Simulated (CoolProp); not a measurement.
A single-stage vapour-compression cycle with the fluid: evaporating at 233.15 K (dew point), condensing at 277.15 K (bubble point), superheat 0 K, subcooling 2 K, compressor efficiency 0.7, no pressure losses. The same conditions are run with several fluids, on thermodynamics alone (safety and materials aside).

Values from CoolProp's reference Helmholtz-energy equation of state of each fluid (R124: de Vries 1995; R13: Platzer 1990; R1123: Akasaka 2020; R236FA: Pan 2012; R115: Lemmon 2016; ammonia: Gao 2020). The equations of Platzer and Polt are older, rougher fits.

Question: Rank R124, R13, R1123, R236FA, R115, ammonia by cooling COP, highest first.

Answer: R124 (3.16), R236FA (3.09), ammonia (3.07), R1123 (2.98), R115 (2.92), R13 (2.62)

| fluid | pressure ratio | discharge temperature (K) | refrigerating effect (kJ/kg) | volumetric capacity (kJ/m³) |
|---|---|---|---|---|
| R124 | 7.16 | 299.1 | 134 | 254 |
| R13 | 3.61 | 300.8 | 79.5 | 3010 |
| R1123 | 4.50 | 307.6 | 151 | 1860 |
| R236FA | 8.65 | 290.6 | 129 | 149 |
| R115 | 5.10 | 283.8 | 84.6 | 688 |
| ammonia | 6.94 | 415.2 | 1200 | 772 |
